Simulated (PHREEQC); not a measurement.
0.044 g of hydrous ferric oxide (600 m²/g; 0.2 weak and 0.005 strong sites per Fe, Dzombak-Morel constants, diffuse double layer) in 1 kg of water with 0.3 mol/kgw of an inert sodium salt and 1.7e-05 mol/kgw PbCl2, 0.00022 mol/kgw NaF and 2.9e-05 mol/kgw BaCl2, at 25 °C; the pH is set by adding NaOH or the inert anion's acid. Oxygen alone is held at its pressure in air (log pO2 = -0.68). The system is closed to CO2. Precipitation was switched off in this run.

The numbers come from PHREEQC with the ion-association model, wateq4f.dat.

```json
[
 {"pH": "3", "Pb sorbed (%)": "0.2", "F sorbed (%)": "6.7", "Ba sorbed (%)": "0.0", "surface charge σ (C/m²)": "0.315", "surface potential ψ (mV)": "118"},
 {"pH": "3.5", "Pb sorbed (%)": "1.4", "F sorbed (%)": "8.3", "Ba sorbed (%)": "0.0", "surface charge σ (C/m²)": "0.298", "surface potential ψ (mV)": "115"},
 {"pH": "4", "Pb sorbed (%)": "7.3", "F sorbed (%)": "8.8", "Ba sorbed (%)": "0.0", "surface charge σ (C/m²)": "0.284", "surface potential ψ (mV)": "113"},
 {"pH": "4.5", "Pb sorbed (%)": "13.2", "F sorbed (%)": "8.4", "Ba sorbed (%)": "0.0", "surface charge σ (C/m²)": "0.263", "surface potential ψ (mV)": "109"},
 {"pH": "5", "Pb sorbed (%)": "16.0", "F sorbed (%)": "7.3", "Ba sorbed (%)": "0.0", "surface charge σ (C/m²)": "0.230", "surface potential ψ (mV)": "102"},
 {"pH": "5.5", "Pb sorbed (%)": "26.1", "F sorbed (%)": "5.6", "Ba sorbed (%)": "0.0", "surface charge σ (C/m²)": "0.188", "surface potential ψ (mV)": "92"},
 {"pH": "6", "Pb sorbed (%)": "59.1", "F sorbed (%)": "…", "Ba sorbed (%)": "0.0", "surface charge σ (C/m²)": "0.148", "surface potential ψ (mV)": "81"},
 {"pH": "6.5", "Pb sorbed (%)": "88.9", "F sorbed (%)": "2.5", "Ba sorbed (%)": "0.0", "surface charge σ (C/m²)": "0.114", "surface potential ψ (mV)": "69"},
 {"pH": "7", "Pb sorbed (%)": "97.9", "F sorbed (%)": "1.4", "Ba sorbed (%)": "0.0", "surface charge σ (C/m²)": "…", "surface potential ψ (mV)": "54"},
 {"pH": "7.5", "Pb sorbed (%)": "99.6", "F sorbed (%)": "0.7", "Ba sorbed (%)": "0.0", "surface charge σ (C/m²)": "0.052", "surface potential ψ (mV)": "38"},
 {"pH": "8", "Pb sorbed (%)": "99.9", "F sorbed (%)": "0.3", "Ba sorbed (%)": "0.0", "surface charge σ (C/m²)": "0.024", "surface potential ψ (mV)": "19"},
 {"pH": "8.5", "Pb sorbed (%)": "100.0", "F sorbed (%)": "0.1", "Ba sorbed (%)": "0.0", "surface charge σ (C/m²)": "-0.002", "surface potential ψ (mV)": "-1"},
 {"pH": "9", "Pb sorbed (%)": "100.0", "F sorbed (%)": "0.1", "Ba sorbed (%)": "0.2", "surface charge σ (C/m²)": "-0.028", "surface potential ψ (mV)": "…"},
 {"pH": "9.5", "Pb sorbed (%)": "100.0", "F sorbed (%)": "0.0", "Ba sorbed (%)": "1.3", "surface charge σ (C/m²)": "-0.058", "surface potential ψ (mV)": "…"},
 {"pH": "10", "Pb sorbed (%)": "100.0", "F sorbed (%)": "0.0", "Ba sorbed (%)": "5.9", "surface charge σ (C/m²)": "-0.091", "surface potential ψ (mV)": "-59"},
 {"pH": "10.5", "Pb sorbed (%)": "100.0", "F sorbed (%)": "0.0", "Ba sorbed (%)": "16.8", "surface charge σ (C/m²)": "-0.121", "surface potential ψ (mV)": "-71"},
 {"pH": "11", "Pb sorbed (%)": "99.6", "F sorbed (%)": "0.0", "Ba sorbed (%)": "29.0", "surface charge σ (C/m²)": "-0.142", "surface potential ψ (mV)": "-79"}
]
```

Question: Fill in the missing entries.

Answer: 
- 6, F sorbed (%): 3.8
- 7, surface charge σ (C/m²): 0.081
- 9, surface potential ψ (mV): -22
- 9.5, surface potential ψ (mV): -42

The oxide is taken as insoluble; below pH 4 it would dissolve.
